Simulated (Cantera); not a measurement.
# Reactions in the system Hg-N-O

Source: NASA polynomial tables (part measured, part estimated), evaluated in Cantera. Values are per mole of reaction as written; species without (g) are pure solids or liquids, kept so even where they would boil at 1 bar.

N2(g) + 4 HgO → 4 Hg + 2 NO2(g)

```tsv
T (K)	ΔH° (kJ)	ΔS° (J/K)	ΔG° (kJ)	log10 K
300	431.5	311.6	338.0	-58.85
350	430.3	308.1	322.5	-48.13
400	428.9	304.2	307.2	-40.12
450	427.2	300.2	292.1	-33.91
500	425.3	296.2	277.2	-28.96
550	423.2	292.2	262.5	-24.93
600	421.0	288.4	248.0	-21.59
650	418.7	284.6	233.6	-18.78
700	416.3	281.1	219.5	-16.38
750	413.8	277.7	205.5	-14.31
```
